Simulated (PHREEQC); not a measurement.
Part of a PHREEQC output (ion-association model, phreeqc.dat) (species under 1e-09 mol/kgw left out):

```
Initial solution 1.

-----------------------------Solution composition------------------------------

	Elements           Molality       Moles

	Cl                4.400e-04   4.400e-04
	K                 3.000e-02   3.000e-02
	Na                1.204e-01   1.204e-01
	S(6)              1.500e-02   1.500e-02

----------------------------Description of solution----------------------------

                                       pH  =  12.936      Charge balance
                                       pe  =   4.000
    Specific Conductance (µS/cm,  25°C)  = 26914
                        Density (g/cm³)  =   1.00447
                               Volume (L)  =   1.00295
                        Activity of water  =   0.995
                 Ionic strength (mol/kgw)  =   1.594e-01
                       Mass of water (kg)  =   1.000e+00
                 Total alkalinity (eq/kg)  =   1.200e-01
                       Temperature (°C)  =  25.00
                  Electrical balance (eq)  =  -1.304e-12
 Percent error, 100*(Cat-|An|)/(Cat+|An|)  =  -0.00
                               Iterations  =  10
                                  Total H  = 1.111324e+02
                                  Total O  = 5.568622e+01

----------------------------Distribution of species----------------------------

                                               Log       Log       Log    mole V
   Species          Molality    Activity  Molality  Activity     Gamma  cm³/mol

   OH-             1.200e-01   8.702e-02    -0.921    -1.060    -0.140     -3.59
   H2O             5.551e+01   9.952e-01     1.744    -0.002     0.000     18.07
Cl            4.400e-04
   Cl-             4.400e-04   3.223e-04    -3.357    -3.492    -0.135     18.41
K             3.000e-02
   K+              2.925e-02   2.133e-02    -1.534    -1.671    -0.137      9.31
   KSO4-           7.509e-04   5.706e-04    -3.124    -3.244    -0.119     34.45
Na            1.204e-01
   Na+             1.182e-01   8.974e-02    -0.927    -1.047    -0.120     -0.99
   NaSO4-          2.254e-03   1.713e-03    -2.647    -2.766    -0.119     17.10
S(6)          1.500e-02
   SO4-2           1.200e-02   3.808e-03    -1.921    -2.419    -0.498     15.90
   NaSO4-          2.254e-03   1.713e-03    -2.647    -2.766    -0.119     17.10
   KSO4-           7.509e-04   5.706e-04    -3.124    -3.244    -0.119     34.45

------------------------------Saturation indices-------------------------------

  Phase               SI** log IAP   log K(298 K,   1 atm)

  H2(g)           -33.92    -37.02   -3.10  H2
  H2O(g)           -1.50     -0.00    1.50  H2O
  Halite           -6.11     -4.54    1.57  NaCl
  O2(g)           -15.45    -18.34   -2.89  O2
  Sylvite          -6.06     -5.16    0.90  KCl

**For a gas, SI = log10(fugacity). Fugacity = pressure * phi / 1 atm.
  For ideal gases, phi = 1.
```

Question: What share of the K does its main species hold, and what mean charge does dissolved K carry?

Answer: K+ holds 97 % of the K; over all its species the charge per K is 0.95.

This is a speciation only: nothing precipitates in the calculation. Species that the database lacks are ignored. Rows of some solids may be left out of the saturation table. The pe isn't typed and stays at its default of 4, so the indices of metals, sulfur and redox gases mean little.
